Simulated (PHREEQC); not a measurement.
0.22 mol of Pyrite (FeS2) reacts with 1 kg of water holding 3.2 mmol/kgw CaCl2 at 25 °C by the database's rate law, with log area 0.7 (m² per mol), exponents 0.67, 0.5 (O2) and -0.11 (H+). O2 is buffered at 0.21 atm. No CO2 enters from the air. Solids allowed: Gypsum, Fe(OH)3(a). Others were left out.

All values are PHREEQC results (ion-association model, phreeqc.dat), not measurements.

| time (s) | pH | dissolved Fe (mol/kgw) | dissolved S (mol/kgw) | Fe(OH)3(a) (mol) |
|---|---|---|---|---|
| 312500 | 3.63 | 8.81e-5 | 0.000198 | 1.08e-5 |
| 625000 | 3.43 | 0.000187 | 0.000373 | 0 |
| 937500 | 3.30 | 0.000271 | 0.000541 | 0 |
| 1250000 | 3.21 | 0.000353 | 0.000705 | 0 |
| 1560000 | 3.15 | 0.000433 | 0.000866 | 0 |
| 1880000 | 3.09 | 0.000512 | 0.00102 | 0 |
| 2190000 | 3.05 | 0.000590 | 0.00118 | 0 |
| 2500000 | 3.01 | 0.000668 | 0.00134 | 0 |
| 2810000 | 2.98 | 0.000744 | 0.00149 | 0 |
| 3120000 | 2.95 | 0.000820 | 0.00164 | 0 |
| 3440000 | 2.93 | 0.000896 | 0.00179 | 0 |
| 3750000 | 2.91 | 0.000971 | 0.00194 | 0 |
| 4060000 | 2.88 | 0.00105 | 0.00209 | 0 |
| 4380000 | 2.86 | 0.00112 | 0.00224 | 0 |
| 4690000 | 2.85 | 0.00119 | 0.00239 | 0 |
| 5000000 | 2.83 | 0.00127 | 0.00253 | 0 |

Fe(OH)3(a) from the start (pH 3.63), last present at time = 312500 s.

Complexes and solids missing from the database can't appear.
